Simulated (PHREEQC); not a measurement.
Predominance of As at 25 °C: total As 7e-05 mol/kgw, in an inert sodium salt; pH is set by adding NaOH or an inert acid, and the ionic strength runs from 0.0012 to 0.14 mol/kgw over the map. No CO2 enters from the air. The second axis is pe, inside the stability field of water, with full redox equilibrium. The run lets Arsenolite, As_native precipitate or redissolve, and no other solid.  Each point names the form that holds most of the As.

The numbers come from PHREEQC with the ion-association model, wateq4f.dat.

Problem. Which form predominates at each of these points? (1) pH 1, pe 18 (Eh 1.06 V); (2) pH 5, pe 0 (Eh 0.00 V); (3) pH 1, pe 0 (Eh 0.00 V); (4) pH 6, pe 10 (Eh 0.59 V); (5) pH 13, pe -3 (Eh -0.18 V); (6) pH 9, pe 1 (Eh 0.06 V).

Solution. (1) H3AsO4 (aq); (2) H3AsO3 (aq); (3) As_native (solid); (4) H2AsO4-; (5) AsO4-3; (6) HAsO4-2.

Phases and species missing from the database can't appear, and slow reactions may keep a real system off this map.
